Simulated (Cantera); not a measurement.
Feed: 1 mol Si3N4, a varied amount of O2, 4 mol H2, held at 2.30 mbar.

Method: chemical equilibrium by Gibbs-energy minimisation in Cantera with the NASA 1993 tables (ideal gas, pure condensed phases). Candidate condensed phases: H2O, Si, SiO2, Si2N2O, Si3N4; 35 gas species. Mutual solubility and eutectic melting of coexisting phases are not modelled. The tables hold silica as quartz up to 1696 K and as liquid above; real silica turns to tridymite and cristobalite and melts near 1996 K. The numbers say what is thermodynamically allowed, not how fast it happens.

Stable condensed phases, one row left out:

```
T in K \ n(O2) in mol
         0.19 0.27 0.39 0.56  0.8  1.1  1.6
   1848     A    A    A    A    A    A    B
   1823     A    A    A    A    A    A    B
   1798     A    A    A    A    A    A    B
   1773     A    A    A    A    A    A    B
   1748     A    A    A    A    A    A    B
   1723     A    A    A    C    C    C    B
   1698     C    C    C    C    C    D    B
   1648     E    C    C    C    D    D    B
   1623     E    E    E    C    D    D    F
   1598     E    E    E    E    D    F    F
   1573     E    E    E    G    D    F    F
```

A: Si; B: SiO2; C: Si + Si2N2O; D: Si2N2O; E: Si + Si2N2O + Si3N4; F: SiO2 + Si2N2O; G: Si2N2O + Si3N4.

**Question.** Give the row for 1673 K.

**Answer.** 0.19: Si + Si2N2O; 0.27: Si + Si2N2O; 0.39: Si + Si2N2O; 0.56: Si + Si2N2O; 0.8: Si + Si2N2O; 1.1: Si2N2O; 1.6: SiO2.
